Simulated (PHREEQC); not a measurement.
Predominance of As at 40 °C: total As 0.0004 mol/kgw, in an inert sodium salt; pH is set by adding NaOH or an inert acid, and the ionic strength runs from 0.10 to 0.56 mol/kgw over the map. No CO2 enters from the air. The second axis is pe, inside the stability field of water, with full redox equilibrium. Solids allowed: Arsenolite, As_native. Others were left out.  Each point names the form that holds most of the As.

The numbers come from PHREEQC with the ion-association model, wateq4f.dat.

Problem. At pe = 0, how does the predominant form change with pH (grid from 1 to 13, step 1)?

Solution. As_native (solid) at pH 1 to 2; H3AsO3 (aq) at pH 3 to 6; HAsO4-2 at pH 7 to 10; AsO4-3 at pH 11 to 13.

Problem. At pe = 10, how does the predominant form change with pH (grid from 1 to 9, step 1)?

Solution. H3AsO4 (aq) at pH 1 to 2; H2AsO4- at pH 3 to 6; HAsO4-2 at pH 7 to 9.

Phases and species missing from the database can't appear, and slow reactions may keep a real system off this map. Away from 25 °C the constants follow the database's enthalpies or fits; those with neither stay at their 25 °C values.
